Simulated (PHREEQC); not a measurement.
Dissolve 10 mmol/kgw H2SO4, 7.3 mmol/kgw Li2SO4 and 97 mmol/kgw Fe2(SO4)3 at 65 °C. Closed to the air; pH follows from the charge balance.

Equilibrium calculation in PHREEQC: ion-association model, wateq4f.dat.

Q: Give the saturation index SI = log(IAP/K) of Goethite (FeOOH), Hematite (Fe2O3), before anything precipitates. Which could form?

A: Goethite +5.35; Hematite +12.88. Supersaturated: Goethite, Hematite. (pH 2.24.)

Away from 25 °C the constants follow the database's enthalpies or fits; those with neither stay at their 25 °C values.

A positive SI says that a solid can form, not how fast.
